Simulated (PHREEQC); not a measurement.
Part of a PHREEQC output (ion-association model, wateq4f.dat) (species under 1e-09 mol/kgw left out):

```
Initial solution 1.

-----------------------------Solution composition------------------------------

	Elements           Molality       Moles

	B                 6.000e-03   6.000e-03
	Cl                1.870e-02   1.870e-02
	Cu(2)             3.000e-03   3.000e-03
	F                 2.400e-02   2.400e-02
	K                 5.700e-03   5.700e-03

----------------------------Description of solution----------------------------

                                       pH  =   2.034      Charge balance
                                       pe  =   4.000
                        Activity of water  =   0.999
                 Ionic strength (mol/kgw)  =   2.422e-02
                       Mass of water (kg)  =   1.000e+00
                 Total alkalinity (eq/kg)  =  -3.100e-02
                       Temperature (°C)  =  75.00
                  Electrical balance (eq)  =   6.519e-14
 Percent error, 100*(Cat-|An|)/(Cat+|An|)  =   0.00
                               Iterations  =   9
                                  Total H  = 1.110433e+02
                                  Total O  = 5.551516e+01

----------------------------Distribution of species----------------------------

                                               Log       Log       Log    mole V
   Species          Molality    Activity  Molality  Activity     Gamma  cm³/mol

   H+              1.062e-02   9.256e-03    -1.974    -2.034    -0.060      0.00
   H2O             5.551e+01   9.991e-01     1.744    -0.000     0.000     18.48
B             6.000e-03
   BF4-            2.788e-03   2.332e-03    -2.555    -2.632    -0.078     (0)
   H3BO3           2.773e-03   2.789e-03    -2.557    -2.555     0.002     (0)
   BF3OH-          2.564e-04   2.144e-04    -3.591    -3.669    -0.078     (0)
   BF2(OH)2-       1.813e-04   1.516e-04    -3.742    -3.819    -0.078     (0)
   BF(OH)3-        6.337e-07   5.299e-07    -6.198    -6.276    -0.078     (0)
Cl            1.870e-02
   Cl-             1.816e-02   1.532e-02    -1.741    -1.815    -0.074     (0)
   CuCl+           5.263e-04   4.453e-04    -3.279    -3.351    -0.073     (0)
   CuCl2           5.789e-06   5.821e-06    -5.237    -5.235     0.002     (0)
Cu(2)         3.000e-03
   Cu+2            2.455e-03   1.327e-03    -2.610    -2.877    -0.267     (0)
   CuCl+           5.263e-04   4.453e-04    -3.279    -3.351    -0.073     (0)
   CuF+            1.286e-05   1.090e-05    -4.891    -4.963    -0.072     (0)
   CuCl2           5.789e-06   5.821e-06    -5.237    -5.235     0.002     (0)
   CuOH+           1.693e-09   1.432e-09    -8.771    -8.844    -0.073     (0)
F             2.400e-02
   HF              1.121e-02   1.127e-02    -1.950    -1.948     0.002     (0)
   BF4-            2.788e-03   2.332e-03    -2.555    -2.632    -0.078     (0)
   F-              3.616e-04   3.048e-04    -3.442    -3.516    -0.074     (0)
   BF3OH-          2.564e-04   2.144e-04    -3.591    -3.669    -0.078     (0)
   BF2(OH)2-       1.813e-04   1.516e-04    -3.742    -3.819    -0.078     (0)
   H2F2            4.640e-05   4.666e-05    -4.334    -4.331     0.002     (0)
   HF2-            1.769e-05   1.491e-05    -4.752    -4.827    -0.074     (0)
   CuF+            1.286e-05   1.090e-05    -4.891    -4.963    -0.072     (0)
   BF(OH)3-        6.337e-07   5.299e-07    -6.198    -6.276    -0.078     (0)
K             5.700e-03
   K+              5.700e-03   4.809e-03    -2.244    -2.318    -0.074     (0)

------------------------------Saturation indices-------------------------------

  Phase               SI** log IAP   log K(348 K,   1 atm)

  Atacamite        -6.84     -1.47    5.37  Cu2(OH)3Cl
  Cu(OH)2          -5.85      1.19    7.03  Cu(OH)2
  CuF2             -7.89     -9.91   -2.02  CuF2
  CuF2:2H2O        -4.98     -9.91   -4.93  CuF2:2H2O
  H2(g)           -12.07    -15.40   -3.34  H2
  H2O(g)           -0.40     -0.00    0.40  H2O
  Melanothallite   -8.94     -6.51    2.43  CuCl2
  O2(g)           -44.66    -47.76   -3.10  O2
  Tenorite         -4.83      1.19    6.02  CuO

**For a gas, SI = log10(fugacity). Fugacity = pressure * phi / 1 atm.
  For ideal gases, phi = 1.
```

Problem. What share of the B does its main species hold, and what mean charge does dissolved B carry?

Solution. BF4- holds 46 % of the B; over all its species the charge per B is -0.54.

No solid was allowed to form. Species that the database lacks are ignored. Constants without temperature data keep their 25 °C values here. Real BF4- forms and hydrolyses slowly; the run takes it at equilibrium. Rows of some solids may be left out of the saturation table. The pe isn't typed and stays at its default of 4, so the indices of metals, sulfur and redox gases mean little. Solids whose constants lack an enthalpy keep their 25 °C log K in the table.
